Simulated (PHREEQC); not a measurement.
Predominance of Mn at 25 °C: total Mn 4e-06 mol/kgw, F 0.0079, Cl 0.00049, in an inert sodium salt; pH is set by adding NaOH or an inert acid, and the ionic strength runs from 0.026 to 0.16 mol/kgw over the map. No CO2 enters from the air. The second axis is pe, inside the stability field of water, with full redox equilibrium. Solids allowed: Pyrochroite, Pyrolusite, Manganite, Hausmannite, Bixbyite. Others were left out.  Each point names the form that holds most of the Mn.

Computed with PHREEQC (ion-association model, wateq4f.dat).

### Question
Which form predominates at each of these points? (1) pH 12, pe 0 (Eh 0.00 V); (2) pH 1, pe 8 (Eh 0.47 V); (3) pH 7, pe 12 (Eh 0.71 V); (4) pH 12, pe -3 (Eh -0.18 V); (5) pH 12, pe -10 (Eh -0.59 V); (6) pH 12, pe -8 (Eh -0.47 V); (7) pH 12, pe 6 (Eh 0.35 V).

### Answer
(1) Hausmannite (solid); (2) Mn+2; (3) Pyrolusite (solid); (4) Hausmannite (solid); (5) Pyrochroite (solid); (6) Pyrochroite (solid); (7) Pyrolusite (solid).

Phases and species missing from the database can't appear, and slow reactions may keep a real system off this map.  Bromine and chlorine redox is not in the database.
